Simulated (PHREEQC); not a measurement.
Part of a PHREEQC output (ion-association model, wateq4f.dat) (species under 1e-09 mol/kgw left out):

```
Initial solution 1.

-----------------------------Solution composition------------------------------

	Elements           Molality       Moles

	Cl                5.400e-03   5.400e-03
	Mn(2)             1.900e-04   1.900e-04
	Ni                1.200e-02   1.200e-02
	S(6)              1.219e-02   1.219e-02

----------------------------Description of solution----------------------------

                                       pH  =   2.470      Charge balance
                                       pe  =   4.000
                        Activity of water  =   0.999
                 Ionic strength (mol/kgw)  =   3.841e-02
                       Mass of water (kg)  =   1.000e+00
                 Total alkalinity (eq/kg)  =  -5.400e-03
                       Temperature (°C)  =  25.00
                  Electrical balance (eq)  =   2.781e-11
 Percent error, 100*(Cat-|An|)/(Cat+|An|)  =   0.00
                               Iterations  =   8
                                  Total H  = 1.110178e+02
                                  Total O  = 5.555498e+01

----------------------------Distribution of species----------------------------

                                               Log       Log       Log    mole V
   Species          Molality    Activity  Molality  Activity     Gamma  cm³/mol

   H+              3.924e-03   3.392e-03    -2.406    -2.470    -0.063      0.00
   H2O             5.551e+01   9.995e-01     1.744    -0.000     0.000     18.07
Cl            5.400e-03
   Cl-             5.340e-03   4.431e-03    -2.272    -2.353    -0.081     (0)
   NiCl+           5.739e-05   4.799e-05    -4.241    -4.319    -0.078     (0)
   MnCl+           1.555e-06   1.307e-06    -5.808    -5.884    -0.076     (0)
   NiCl2           7.653e-07   7.721e-07    -6.116    -6.112     0.004     (0)
   MnCl2           2.505e-09   2.528e-09    -8.601    -8.597     0.004     (0)
Mn(2)         1.900e-04
   Mn+2            1.406e-04   7.240e-05    -3.852    -4.140    -0.288     (0)
   MnSO4           4.780e-05   4.822e-05    -4.321    -4.317     0.004     (0)
   MnCl+           1.555e-06   1.307e-06    -5.808    -5.884    -0.076     (0)
   MnCl2           2.505e-09   2.528e-09    -8.601    -8.597     0.004     (0)
Ni            1.200e-02
   Ni+2            8.819e-03   4.312e-03    -2.055    -2.365    -0.311     (0)
   NiSO4           3.121e-03   3.149e-03    -2.506    -2.502     0.004     (0)
   NiCl+           5.739e-05   4.799e-05    -4.241    -4.319    -0.078     (0)
   Ni(SO4)2-2      1.296e-06   6.334e-07    -5.888    -6.198    -0.311     (0)
   NiCl2           7.653e-07   7.721e-07    -6.116    -6.112     0.004     (0)
S(6)          1.219e-02
   SO4-2           7.542e-03   3.745e-03    -2.123    -2.426    -0.304     (0)
   NiSO4           3.121e-03   3.149e-03    -2.506    -2.502     0.004     (0)
   HSO4-           1.476e-03   1.235e-03    -2.831    -2.908    -0.078     (0)
   MnSO4           4.780e-05   4.822e-05    -4.321    -4.317     0.004     (0)
   Ni(SO4)2-2      1.296e-06   6.334e-07    -5.888    -6.198    -0.311     (0)

------------------------------Saturation indices-------------------------------

  Phase               SI** log IAP   log K(298 K,   1 atm)

  Birnessite      -29.86     13.74   43.60  MnO2
  Bunsenite        -9.88      2.57   12.45  NiO
  H2(g)           -12.94    -16.09   -3.15  H2
  H2O(g)           -1.51     -0.00    1.51  H2O
  Hausmannite     -45.69     15.34   61.03  Mn3O4
  Manganite       -18.07      7.27   25.34  MnOOH
  MnCl2:4H2O      -11.56     -8.85    2.71  MnCl2:4H2O
  MnSO4            -9.24     -6.57    2.67  MnSO4
  Morenosite       -2.43     -4.79   -2.36  NiSO4:7H2O
  Ni(OH)2          -8.23      2.57   10.80  Ni(OH)2
  Ni4(OH)6SO4     -29.07      2.93   32.00  Ni4(OH)6SO4
  Nsutite         -28.83     13.74   42.56  MnO2
  O2(g)           -57.31    -60.20   -2.89  O2
  Pyrochroite     -14.40      0.80   15.20  Mn(OH)2
  Pyrolusite      -27.64     13.74   41.38  MnO2
  Retgersite       -2.75     -4.79   -2.04  NiSO4:6H2O

**For a gas, SI = log10(fugacity). Fugacity = pressure * phi / 1 atm.
  For ideal gases, phi = 1.
```

**Question.** What share of the S does its main species hold, and what mean charge does dissolved S carry?

**Answer.** SO4-2 holds 62 % of the S; over all its species the charge per S is -1.36.

This is a speciation only: nothing precipitates in the calculation. Rows of some solids may be left out of the saturation table. The pe isn't typed and stays at its default of 4, so the indices of metals, sulfur and redox gases mean little.
